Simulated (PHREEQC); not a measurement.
PHREEQC input (ion-association model, phreeqc.dat):

```
SOLUTION 1
  temp 20
  pressure 100
  units mol/kgw
  pH 7 charge
  B 0.032
END
```

Output (species under 1e-12 mol/kgw left out):

```
Initial solution 1.

-----------------------------Solution composition------------------------------

	Elements           Molality       Moles

	B                 3.200e-02   3.200e-02

----------------------------Description of solution----------------------------

                                       pH  =   5.353      Charge balance
                                       pe  =   4.000
    Specific Conductance (µS/cm,  20°C)  = 1
                        Density (g/cm³)  =   1.00347
                               Volume (L)  =   0.99852
                        Activity of water  =   0.999
                 Ionic strength (mol/kgw)  =   4.446e-06
                       Mass of water (kg)  =   1.000e+00
                 Total alkalinity (eq/kg)  =  -2.622e-18
                       Temperature (°C)  =  20.00
                           Pressure (atm)  = 100.00
                  Electrical balance (eq)  =   2.622e-18
 Percent error, 100*(Cat-|An|)/(Cat+|An|)  =   0.00
                               Iterations  =   7
                                  Total H  = 1.111084e+02
                                  Total O  = 5.560222e+01

----------------------------Distribution of species----------------------------

                                               Log       Log       Log    mole V
   Species          Molality    Activity  Molality  Activity     Gamma  cm³/mol

   H+              4.446e-06   4.436e-06    -5.352    -5.353    -0.001      0.00
   OH-             1.692e-09   1.687e-09    -8.772    -8.773    -0.001     -3.85
   H2O             5.551e+01   9.995e-01     1.744    -0.000     0.000     17.97
B             3.200e-02
   H3BO3           3.200e-02   3.200e-02    -1.495    -1.495     0.000     38.57
   H2BO3-          4.445e-06   4.434e-06    -5.352    -5.353    -0.001     (0)

------------------------------Saturation indices-------------------------------

  Phase               SI** log IAP   log K(293 K, 100 atm)

  H2(g)           -18.75    -21.89   -3.14  H2
  H2O(g)           -1.60     -0.00    1.60  H2O
  O2(g)           -47.43    -50.34   -2.91  O2

**For a gas, SI = log10(fugacity). Fugacity = pressure * phi / 1 atm.
  For ideal gases, phi = 1.
```

This is a speciation only: nothing precipitates in the calculation. Under pressure, the constants of complexes without a molar volume in the database are unreliable. Rows of some solids may be left out of the saturation table. The pe isn't typed and stays at its default of 4, so the indices of metals, sulfur and redox gases mean little. The printed conductance leaves out ions that have no diffusion coefficient in the database. Solids without a molar volume get a wrong pressure term in the table.
